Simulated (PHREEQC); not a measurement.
NaOH is added in steps, without added water, to 1 kg of water holding 0.0022 mol/kgw MgBr2, at 20 °C. O2 is buffered at 0.21 atm. No CO2 enters from the air. Precipitation was switched off in this run.

Base run: PHREEQC, ion-association model, wateq4f.dat. Each further column changes one thing. The table gives Mg+2 (mol/kgw).

```json
[
 {"NaOH added (mol)": "0", "base": "0.00220", "temperature from 20 to 90 °C": "0.00220", "MgBr2 from 0.0022 to 0.00242 mol/kgw": "0.00242", "MgBr2 from 0.0022 to 0.00022 mol/kgw": "0.000220", "solids may form": "0.00220"},
 {"NaOH added (mol)": "0.0015", "base": "0.00176", "temperature from 20 to 90 °C": "0.00140", "MgBr2 from 0.0022 to 0.00242 mol/kgw": "0.00195", "MgBr2 from 0.0022 to 0.00022 mol/kgw": "0.000157", "solids may form": "0.00148"},
 {"NaOH added (mol)": "0.003", "base": "0.00144", "temperature from 20 to 90 °C": "0.000916", "MgBr2 from 0.0022 to 0.00242 mol/kgw": "0.00161", "MgBr2 from 0.0022 to 0.00022 mol/kgw": "0.000125", "solids may form": "0.000749"},
 {"NaOH added (mol)": "0.0045", "base": "0.00122", "temperature from 20 to 90 °C": "0.000655", "MgBr2 from 0.0022 to 0.00242 mol/kgw": "0.00136", "MgBr2 from 0.0022 to 0.00022 mol/kgw": "0.000104", "solids may form": "0.000105"},
 {"NaOH added (mol)": "0.006", "base": "0.00105", "temperature from 20 to 90 °C": "0.000506", "MgBr2 from 0.0022 to 0.00242 mol/kgw": "0.00117", "MgBr2 from 0.0022 to 0.00022 mol/kgw": "9.06e-5", "solids may form": "4.34e-6"},
 {"NaOH added (mol)": "0.0075", "base": "0.000926", "temperature from 20 to 90 °C": "0.000413", "MgBr2 from 0.0022 to 0.00242 mol/kgw": "0.00103", "MgBr2 from 0.0022 to 0.00022 mol/kgw": "8.04e-5", "solids may form": "1.23e-6"},
 {"NaOH added (mol)": "0.009", "base": "0.000829", "temperature from 20 to 90 °C": "0.000350", "MgBr2 from 0.0022 to 0.00242 mol/kgw": "0.000924", "MgBr2 from 0.0022 to 0.00022 mol/kgw": "7.26e-5", "solids may form": "5.82e-7"},
 {"NaOH added (mol)": "0.0105", "base": "0.000752", "temperature from 20 to 90 °C": "0.000305", "MgBr2 from 0.0022 to 0.00242 mol/kgw": "0.000838", "MgBr2 from 0.0022 to 0.00022 mol/kgw": "6.64e-5", "solids may form": "3.45e-7"},
 {"NaOH added (mol)": "0.012", "base": "0.000689", "temperature from 20 to 90 °C": "0.000271", "MgBr2 from 0.0022 to 0.00242 mol/kgw": "0.000767", "MgBr2 from 0.0022 to 0.00022 mol/kgw": "6.13e-5", "solids may form": "2.30e-7"}
]
```

In at least one series the solution becomes supersaturated in solids that the run did not let form, among them Brucite. At this temperature some constants are extrapolated from 25 °C, and those without enthalpy data are left unchanged.  Solids allowed in the column 'solids may form': Brucite.
